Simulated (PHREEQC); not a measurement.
Part of a PHREEQC output (ion-association model, wateq4f.dat) (species under 1e-09 mol/kgw left out):

```
Initial solution 1.

-----------------------------Solution composition------------------------------

	Elements           Molality       Moles

	C(4)              1.200e-02   1.200e-02
	K                 2.400e-02   2.400e-02
	N(-3)             1.800e-02   1.800e-02

----------------------------Description of solution----------------------------

                                       pH  =  11.086      Charge balance
                                       pe  =   4.000
                        Activity of water  =   0.999
                 Ionic strength (mol/kgw)  =   3.515e-02
                       Mass of water (kg)  =   1.000e+00
                 Total alkalinity (eq/kg)  =   4.200e-02
                       Total CO2 (mol/kg)  =   1.200e-02
                       Temperature (°C)  =  25.00
                  Electrical balance (eq)  =   1.106e-17
 Percent error, 100*(Cat-|An|)/(Cat+|An|)  =   0.00
                               Iterations  =   9
                                  Total H  = 1.110694e+02
                                  Total O  = 5.554368e+01

----------------------------Distribution of species----------------------------

                                               Log       Log       Log    mole V
   Species          Molality    Activity  Molality  Activity     Gamma  cm³/mol

   OH-             1.460e-03   1.218e-03    -2.836    -2.914    -0.079     (0)
   H2O             5.551e+01   9.991e-01     1.744    -0.000     0.000     18.07
C(4)          1.200e-02
   CO3-2           1.084e-02   5.599e-03    -1.965    -2.252    -0.287     (0)
   HCO3-           1.157e-03   9.805e-04    -2.937    -3.009    -0.072     (0)
   CO2             1.797e-08   1.812e-08    -7.745    -7.742     0.004     (0)
K             2.400e-02
   K+              2.400e-02   2.005e-02    -1.620    -1.698    -0.078     (0)
N(-3)         1.800e-02
   NH3             1.770e-02   1.770e-02    -1.752    -1.752     0.000     (0)
   NH4+            3.032e-04   2.550e-04    -3.518    -3.593    -0.075     (0)

------------------------------Saturation indices-------------------------------

  Phase               SI** log IAP   log K(298 K,   1 atm)

  CO2(g)           -6.27     -7.74   -1.47  CO2
  H2(g)           -30.17    -33.32   -3.15  H2
  H2O(g)           -1.51     -0.00    1.51  H2O
  NH3(g)           -3.52     -1.75    1.77  NH3
  O2(g)           -22.85    -25.74   -2.89  O2

**For a gas, SI = log10(fugacity). Fugacity = pressure * phi / 1 atm.
  For ideal gases, phi = 1.
```

Task: What share of the C does its main species hold, and what mean charge does dissolved C carry?

Result: CO3-2 holds 90 % of the C; over all its species the charge per C is -1.90.

This is a speciation only: nothing precipitates in the calculation. Carbamate, which ammonia and carbonate form, is missing from the database. Rows of some solids may be left out of the saturation table. The pe isn't typed and stays at its default of 4, so the indices of metals, sulfur and redox gases mean little.
